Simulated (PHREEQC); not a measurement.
Part of a PHREEQC output (ion-association model, phreeqc.dat) (species under 1e-09 mol/kgw left out):

```
Initial solution 1.

-----------------------------Solution composition------------------------------

	Elements           Molality       Moles

	B                 2.200e-03   2.200e-03
	Cl                1.050e-03   1.050e-03
	Cu(2)             1.100e-03   1.100e-03
	F                 8.800e-03   8.800e-03
	Fe(3)             3.500e-04   3.500e-04
	N(5)              1.090e-02   1.090e-02

----------------------------Description of solution----------------------------

                                       pH  =   2.012      Charge balance
                                       pe  =   4.000
    Specific Conductance (µS/cm,  25°C)  = 4381
                        Density (g/cm³)  =   0.99771
                               Volume (L)  =   1.00337
                        Activity of water  =   0.999
                 Ionic strength (mol/kgw)  =   1.442e-02
                       Mass of water (kg)  =   1.000e+00
                 Total alkalinity (eq/kg)  =  -1.820e-02
                       Temperature (°C)  =  25.00
                  Electrical balance (eq)  =   4.123e-15
 Percent error, 100*(Cat-|An|)/(Cat+|An|)  =   0.00
                               Iterations  =  14
                                  Total H  = 1.110305e+02
                                  Total O  = 5.554250e+01

----------------------------Distribution of species----------------------------

                                               Log       Log       Log    mole V
   Species          Molality    Activity  Molality  Activity     Gamma  cm³/mol

   H+              1.080e-02   9.734e-03    -1.966    -2.012    -0.045      0.00
   H2O             5.551e+01   9.995e-01     1.744    -0.000     0.000     18.07
B             2.200e-03
   H3BO3           1.142e-03   1.145e-03    -2.943    -2.941     0.001     39.23
   BF4-            9.312e-04   8.252e-04    -3.031    -3.083    -0.052     (0)
   BF3OH-          9.279e-05   8.223e-05    -4.032    -4.085    -0.052     (0)
   BF2(OH)2-       3.435e-05   3.044e-05    -4.464    -4.517    -0.052     (0)
   BF(OH)3-        1.301e-07   1.153e-07    -6.886    -6.938    -0.052     (0)
Cl            1.050e-03
   Cl-             1.048e-03   9.269e-04    -2.980    -3.033    -0.053     18.16
   CuCl+           1.954e-06   1.730e-06    -5.709    -5.762    -0.053      0.72
   FeCl+2          2.308e-09   1.441e-09    -8.637    -8.841    -0.205     (0)
Cu(2)         1.100e-03
   Cu+2            1.094e-03   6.935e-04    -2.961    -3.159    -0.198    -26.35
   CuF+            3.602e-06   3.192e-06    -5.443    -5.496    -0.052     (0)
   CuCl+           1.954e-06   1.730e-06    -5.709    -5.762    -0.053      0.72
F             8.800e-03
   HF              3.680e-03   3.693e-03    -2.434    -2.433     0.001     12.50
   BF4-            9.312e-04   8.252e-04    -3.031    -3.083    -0.052     (0)
   F-              2.863e-04   2.529e-04    -3.543    -3.597    -0.054     -1.23
   FeF2+           2.337e-04   2.078e-04    -3.631    -3.682    -0.051     (0)
   BF3OH-          9.279e-05   8.223e-05    -4.032    -4.085    -0.052     (0)
   FeF3            8.301e-05   8.329e-05    -4.081    -4.079     0.001     (0)
   BF2(OH)2-       3.435e-05   3.044e-05    -4.464    -4.517    -0.052     (0)
   FeF+2           3.305e-05   2.063e-05    -4.481    -4.685    -0.205     (0)
   HF2-            4.044e-06   3.584e-06    -5.393    -5.446    -0.052     22.14
   CuF+            3.602e-06   3.192e-06    -5.443    -5.496    -0.052     (0)
   BF(OH)3-        1.301e-07   1.153e-07    -6.886    -6.938    -0.052     (0)
Fe(3)         3.500e-04
   FeF2+           2.337e-04   2.078e-04    -3.631    -3.682    -0.051     (0)
   FeF3            8.301e-05   8.329e-05    -4.081    -4.079     0.001     (0)
   FeF+2           3.305e-05   2.063e-05    -4.481    -4.685    -0.205     (0)
   Fe+3            1.313e-07   5.147e-08    -6.882    -7.288    -0.407     (0)
   FeOH+2          5.466e-08   3.412e-08    -7.262    -7.467    -0.205     (0)
   FeCl+2          2.308e-09   1.441e-09    -8.637    -8.841    -0.205     (0)
   Fe(OH)2+        1.303e-09   1.160e-09    -8.885    -8.936    -0.050     (0)
N(5)          1.090e-02
   NO3-            1.090e-02   9.608e-03    -1.963    -2.017    -0.055     29.57

------------------------------Saturation indices-------------------------------

  Phase               SI** log IAP   log K(298 K,   1 atm)

  Fe(OH)3(a)       -6.15     -1.25    4.89  Fe(OH)3
  Goethite         -0.25     -1.25   -1.00  FeOOH
  H2(g)           -12.07    -15.17   -3.10  H2
  H2O(g)           -1.50     -0.00    1.50  H2O
  Hematite          1.50     -2.51   -4.01  Fe2O3
  O2(g)           -59.14    -62.03   -2.89  O2

**For a gas, SI = log10(fugacity). Fugacity = pressure * phi / 1 atm.
  For ideal gases, phi = 1.
```

What share of the B does its main species hold, and what mean charge does dissolved B carry?

H3BO3 holds 52 % of the B; over all its species the charge per B is -0.48.

No solid was allowed to form. Examples of supersaturated solids here: Hematite (slow to form). Others may be too. Real BF4- forms and hydrolyses slowly; the run takes it at equilibrium. Fluoro complexes past AlF4- and FeF3 are missing from the database. Rows of some solids may be left out of the saturation table. The pe isn't typed and stays at its default of 4, so the indices of metals, sulfur and redox gases mean little. The printed conductance leaves out ions that have no diffusion coefficient in the database.
